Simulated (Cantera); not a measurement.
Charge: 1 mol SiC, a varied amount of CO2, 160 mol N2, at 10.0 mbar.

Equilibrium computed with Cantera from the NASA thermochemical tables; the gas is ideal and each condensed phase is pure. Candidate condensed phases: C, Si, SiC, SiO2, Si2N2O, Si3N4; 34 gas species. N2 is the only nitrogen source here; it is nearly inert below about 1500 K, so the nitride shown seldom forms there in practice. Mutual solubility and eutectic melting of coexisting phases are not modelled. Rates play no part.

Stable condensed phases, one row left out:

```
T in °C \ n(CO2) in mol
         0.13  0.2 0.27 0.33  0.4 0.46 0.53 0.59
   1602     A    A    A    A    A    A    A    A
   1527     A    A    A    A    A    A    A    A
   1452     A    A    A    A    A    A    A    A
   1302     B    B    B    B    B    B    B    B
   1227     B    B    B    B    B    B    B    B
   1152     B    C    C    C    D    D    D    D
   1077     E    E    D    D    D    D    D    D
   1002     E    E    D    D    D    D    D    D
    927     E    E    D    D    D    D    D    D
    852     E    E    D    D    D    D    D    D
    777     E    E    D    D    D    D    D    D
    702     E    E    D    D    D    D    D    D
```

A: SiC; B: SiC + Si2N2O; C: C + SiC + Si2N2O; D: C + Si2N2O; E: C + Si2N2O + Si3N4.

**Question.** Give the row for 1377 °C.

**Answer.** 0.13: SiC; 0.2: SiC; 0.27: SiC; 0.33: SiC; 0.4: SiC; 0.46: SiC + Si2N2O; 0.53: SiC + Si2N2O; 0.59: SiC + Si2N2O.
